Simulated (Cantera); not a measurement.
A perfectly stirred reactor is fed with C2H6 : O2 : N2 = 1.3 : 2.5 : 19 (molar parts), at 1.70 bar; it is adiabatic with a 525 K inlet, and is followed from long to short residence time, starting on the burning branch (τ in s: 0.16, 0.059, 0.022, 0.0083, 0.0031, 0.0012, 0.00043, 0.00016, 6.1e-05).

Cantera simulation using GRI-Mech 3.0 (53 species, 325 reactions); the numbers are that mechanism's predictions, not measurements.

### Question
Predict: blow-out, bracketed by the residence times tried; x(C2H6) at τ = 0.160 s; x(O2) at τ = 0.160 s; x(N2O) at τ = 0.160 s; x(NO) at τ = 0.160 s; x(H2O) at τ = 0.160 s; x(C2H6) at τ = 3.10 ms; x(O2) at τ = 3.10 ms.

### Answer
| Property | Result |
|---|---|
| blow-out, bracketed by the residence times tried | burning at 8.30 ms, out at 3.10 ms |
| x(C2H6) at τ = 0.160 s | 0.000125 |
| x(O2) at τ = 0.160 s | 0.00184 |
| x(N2O) at τ = 0.160 s | 2.82e-9 |
| x(NO) at τ = 0.160 s | 1.67e-8 |
| x(H2O) at τ = 0.160 s | 0.0867 |
| x(C2H6) at τ = 3.10 ms | 0.0570 |
| x(O2) at τ = 3.10 ms | 0.110 |
